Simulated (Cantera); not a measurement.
Feed: 1 mol SiC, 0.14 mol CO2, 1.6 mol N2.

Method: chemical equilibrium by Gibbs-energy minimisation in Cantera with the NASA 1993 tables (ideal gas, pure condensed phases). Candidate condensed phases: C, Si, SiC, SiO2, Si2N2O, Si3N4; 34 gas species. N2 is the only nitrogen source here; it is nearly inert below about 1500 K, so the nitride shown seldom forms there in practice. Mutual solubility and eutectic melting of coexisting phases are not modelled. Kinetics and transport are ignored.

**Question.** What condenses at these points (T in K, P in Pa): (1823, 4600); (1723, 28000); (1723, 130); (2023, 0.10); (1673, 3.6); (1623, 170000); (1823, 770); (2073, 3.6)?

**Answer.** 
```
T (K)  P in Pa    condensed phases  Si condensed (%)
-----  -------  ------------------  ----------------
1823      4600        SiC + Si2N2O              95.9
1723     28000    C + SiC + Si2N2O             100.0
1723       130                 SiC              93.0
2023      0.10                   C               0.0
1673       3.6                 SiC              92.9
1623    170000  C + Si2N2O + Si3N4             100.0
1823       770                 SiC              93.0
2073       3.6             C + SiC              46.1
```
